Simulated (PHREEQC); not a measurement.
PHREEQC input (ion-association model, phreeqc.dat):

```
SOLUTION 1
  temp 45
  units mol/kgw
  pH 7 charge
  P 0.027
  K 0.027
  F 0.00057
END
```

Output (species under 1e-08 mol/kgw left out):

```
Initial solution 1.

-----------------------------Solution composition------------------------------

	Elements           Molality       Moles

	F                 5.700e-04   5.700e-04
	K                 2.700e-02   2.700e-02
	P                 2.700e-02   2.700e-02

----------------------------Description of solution----------------------------

                                       pH  =   4.013      Charge balance
                                       pe  =   4.000
    Specific Conductance (µS/cm,  45°C)  = 3871
                        Density (g/cm³)  =   0.99272
                               Volume (L)  =   1.01104
                        Activity of water  =   0.999
                 Ionic strength (mol/kgw)  =   2.714e-02
                       Mass of water (kg)  =   1.000e+00
                 Total alkalinity (eq/kg)  =  -5.700e-04
                       Temperature (°C)  =  45.00
                  Electrical balance (eq)  =  -3.210e-14
 Percent error, 100*(Cat-|An|)/(Cat+|An|)  =  -0.00
                               Iterations  =   9
                                  Total H  = 1.110670e+02
                                  Total O  = 5.561422e+01

----------------------------Distribution of species----------------------------

                                               Log       Log       Log    mole V
   Species          Molality    Activity  Molality  Activity     Gamma  cm³/mol

   H+              1.111e-04   9.707e-05    -3.954    -4.013    -0.058      0.00
   H2O             5.551e+01   9.991e-01     1.744    -0.000     0.000     18.19
F             5.700e-04
   F-              4.837e-04   4.087e-04    -3.315    -3.389    -0.073     -1.26
   HF              8.595e-05   8.649e-05    -4.066    -4.063     0.003     13.21
   HF2-            1.779e-07   1.512e-07    -6.750    -6.820    -0.071     22.73
K             2.700e-02
   K+              2.700e-02   2.283e-02    -1.569    -1.641    -0.073      9.63
   KHPO4-          8.402e-07   7.196e-07    -6.076    -6.143    -0.067     37.10
P             2.700e-02
   H2PO4-          2.656e-02   2.275e-02    -1.576    -1.643    -0.067     32.87
   H3PO4           4.040e-04   4.066e-04    -3.394    -3.391     0.003     48.25
   HPO4-2          3.037e-05   1.616e-05    -4.518    -4.791    -0.274      6.37
   KHPO4-          8.402e-07   7.196e-07    -6.076    -6.143    -0.067     37.10

------------------------------Saturation indices-------------------------------

  Phase               SI** log IAP   log K(318 K,   1 atm)

  H2(g)           -16.12    -19.26   -3.13  H2
  H2O(g)           -1.03     -0.00    1.03  H2O
  O2(g)           -44.81    -47.82   -3.01  O2

**For a gas, SI = log10(fugacity). Fugacity = pressure * phi / 1 atm.
  For ideal gases, phi = 1.
```

Precipitation was switched off in this run. Species that the database lacks are ignored. Away from 25 °C the constants follow the database's enthalpies or fits; those with neither stay at their 25 °C values. Rows of some solids may be left out of the saturation table. The pe isn't typed and stays at its default of 4, so the indices of metals, sulfur and redox gases mean little. Solids whose constants lack an enthalpy keep their 25 °C log K in the table.
